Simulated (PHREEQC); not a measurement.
Consider water at 15 °C with 0.021 mol/kgw Na2S, 0.00027 mol/kgw NaCl and 0.029 mol/kgw NaAsO2. Closed to the air; pH follows from the charge balance.

The numbers come from PHREEQC with the ion-association model, wateq4f.dat.

**Question.** The ionic strength comes out as 0.0764 mol/kgw. What activity coefficients do HAsO3-2, AsS(OH)(HS)-, HS-, Na+, Cl- get?

**Answer.** HAsO3-2 0.41, AsS(OH)(HS)- 0.80, HS- 0.79, Na+ 0.80, Cl- 0.79.

This is a speciation only: nothing precipitates in the calculation. Complexes and solids missing from the database can't appear. With this much S-2 the pH rests on the database's HS-/S-2 constant; if that pK is higher, the solution is more alkaline. The database's pK near 12.9 for HS-/S-2 is now thought far too low, so its S-2 is overstated. The polysulfide entries of wateq4f.dat were taken out for this run.
